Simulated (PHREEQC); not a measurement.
Part of a PHREEQC output (ion-association model, phreeqc.dat) (species under 1e-09 mol/kgw left out):

```
Initial solution 1.

-----------------------------Solution composition------------------------------

	Elements           Molality       Moles

	Al                1.900e-02   1.900e-02
	C(4)              1.200e-01   1.200e-01
	Cl                1.300e-01   1.300e-01
	Na                3.890e-01   3.890e-01

----------------------------Description of solution----------------------------

                                       pH  =  11.343      Charge balance
                                       pe  =   4.000
    Specific Conductance (µS/cm,  20°C)  = 22198
                        Density (g/cm³)  =   1.01874
                               Volume (L)  =   1.00378
                        Activity of water  =   0.990
                 Ionic strength (mol/kgw)  =   3.793e-01
                       Mass of water (kg)  =   1.000e+00
                 Total alkalinity (eq/kg)  =   3.160e-01
                       Total CO2 (mol/kg)  =   1.200e-01
                       Temperature (°C)  =  20.00
                  Electrical balance (eq)  =  -4.671e-14
 Percent error, 100*(Cat-|An|)/(Cat+|An|)  =  -0.00
                               Iterations  =  12
                                  Total H  = 1.110930e+02
                                  Total O  = 5.594449e+01

----------------------------Distribution of species----------------------------

                                               Log       Log       Log    mole V
   Species          Molality    Activity  Molality  Activity     Gamma  cm³/mol

   OH-             2.271e-03   1.491e-03    -2.644    -2.826    -0.183     -3.39
   H2O             5.551e+01   9.899e-01     1.744    -0.004     0.000     18.05
Al            1.900e-02
   Al(OH)4-        1.900e-02   1.305e-02    -1.721    -1.884    -0.163     (0)
   Al(OH)3         3.094e-08   3.377e-08    -7.509    -7.471     0.038     (0)
C(4)          1.200e-01
   NaCO3-          6.360e-02   4.659e-02    -1.197    -1.332    -0.135      0.72
   CO3-2           5.413e-02   1.372e-02    -1.267    -1.863    -0.596     -3.35
   HCO3-           2.086e-03   1.480e-03    -2.681    -2.830    -0.149     25.73
   NaHCO3          1.850e-04   2.019e-04    -3.733    -3.695     0.038      1.80
   CO2             1.499e-08   1.636e-08    -7.824    -7.786     0.038     34.19
Cl            1.300e-01
   Cl-             1.300e-01   8.722e-02    -0.886    -1.059    -0.173     18.43
Na            3.890e-01
   Na+             3.252e-01   2.357e-01    -0.488    -0.628    -0.140     -0.99
   NaCO3-          6.360e-02   4.659e-02    -1.197    -1.332    -0.135      0.72
   NaHCO3          1.850e-04   2.019e-04    -3.733    -3.695     0.038      1.80

------------------------------Saturation indices-------------------------------

  Phase               SI** log IAP   log K(293 K,   1 atm)

  Al(OH)3(a)       -1.16      9.97   11.13  Al(OH)3
  CO2(g)           -6.38     -7.79   -1.41  CO2
  Gibbsite          1.58      9.97    8.40  Al(OH)3
  H2(g)           -30.73    -33.81   -3.09  H2
  H2O(g)           -1.64     -0.00    1.63  H2O
  Halite           -3.25     -1.69    1.57  NaCl
  O2(g)           -23.55    -26.40   -2.85  O2

**For a gas, SI = log10(fugacity). Fugacity = pressure * phi / 1 atm.
  For ideal gases, phi = 1.
```

Problem. What share of the Na does its main species hold, and what mean charge does dissolved Na carry?

Solution. Na+ holds 84 % of the Na; over all its species the charge per Na is 0.67.

This is a speciation only: nothing precipitates in the calculation. Saturation is exceeded, for instance for Gibbsite (slow to form); the values hold only as long as no solid forms. Rows of some solids may be left out of the saturation table. The pe isn't typed and stays at its default of 4, so the indices of metals, sulfur and redox gases mean little. The printed conductance leaves out ions that have no diffusion coefficient in the database.
